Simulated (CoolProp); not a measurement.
The fluid at 475.67 K and 1.69 MPa flows at 16 m/s in a round tube of 25 mm bore and 15 µm roughness, fully developed (64/Re and Nu = 3.66 if laminar; Colebrook and Gnielinski if turbulent). The same conditions are run with several fluids, on thermodynamics alone (safety and materials aside).

Values from CoolProp's reference Helmholtz-energy equation of state of each fluid (n-heptane: Span 2003; n-nonane: Lemmon 2006; m-xylene: Zhou 2012; n-dodecane: Lemmon 2004; n-decane: Lemmon 2006).

```tsv
fluid	Reynolds number	Darcy friction factor	pressure drop (Pa/m)	heat-transfer coefficient (W/(m² K))	mass flow (kg/h)
n-heptane	2230000	0.0176	44800	30400	14100
n-nonane	1530000	0.0177	51000	27800	15900
m-xylene	1890000	0.0176	62400	30600	19500
n-dodecane	1090000	0.0178	55700	25200	17300
n-decane	1360000	0.0177	52800	26600	16400
```

Transport values come from each fluid's own correlations.
